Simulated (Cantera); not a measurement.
## Thermodynamics of silicon carbide growth, feed SiCl4 + C2H4 + H2

Charge: 1 mol SiCl4, 0.42 mol C2H4, a varied amount of H2, at 1.00 Torr.

Method: chemical equilibrium by Gibbs-energy minimisation in Cantera with the NASA 1993 tables (ideal gas, pure condensed phases). Candidate condensed phases: C, C6H6, C7H8, C8H18, Si, SiC; 109 gas species. The tables' values for SiCl3 are old estimates. Equilibrium is a limit: real reactors are often held back by kinetics, nucleation or transport.

Stable condensed phases:

```
T in °C \ n(H2) in mol
         5.3 6.3 7.6   9  11  13  15  18  22
   2375    A   B   B   B   B   B   B   B   B
   2225    A   A   A   A   A   A   A   A   A
   2075    A   A   A   A   A   A   A   A   A
   1925    C   C   C   C   C   C   C   A   A
   1775    C   C   C   C   C   C   C   C   C
   1625    C   C   C   C   D   D   D   D   D
   1475    C   D   D   D   D   D   D   D   D
   1325    D   D   D   D   D   D   D   D   D
   1175    D   D   D   D   D   D   D   D   D
   1025    D   D   D   D   D   D   D   D   D
    875    D   D   D   D   D   D   D   D   D
```

A: C; B: gas only; C: C + SiC; D: SiC.
